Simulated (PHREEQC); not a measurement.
Predominance of Mn at 25 °C: total Mn 0.0006 mol/kgw, in an inert sodium salt; pH is set by adding NaOH or an inert acid, and the ionic strength runs from 0.0040 to 0.14 mol/kgw over the map. No CO2 enters from the air. The second axis is pe, inside the stability field of water, with full redox equilibrium. Solids allowed: Pyrochroite, Pyrolusite, Manganite, Hausmannite, Bixbyite. Others were left out.  Each point names the form that holds most of the Mn.

The numbers come from PHREEQC with the ion-association model, wateq4f.dat.

**Question.** Which form predominates at each of these points? (1) pH 7, pe 11 (Eh 0.65 V); (2) pH 11, pe 8 (Eh 0.47 V); (3) pH 2, pe 12.5 (Eh 0.74 V); (4) pH 13, pe -8.5 (Eh -0.50 V); (5) pH 1, pe 11 (Eh 0.65 V).

**Answer.** (1) Pyrolusite (solid); (2) Pyrolusite (solid); (3) Mn+2; (4) Pyrochroite (solid); (5) Mn+2.

Phases and species missing from the database can't appear, and slow reactions may keep a real system off this map.
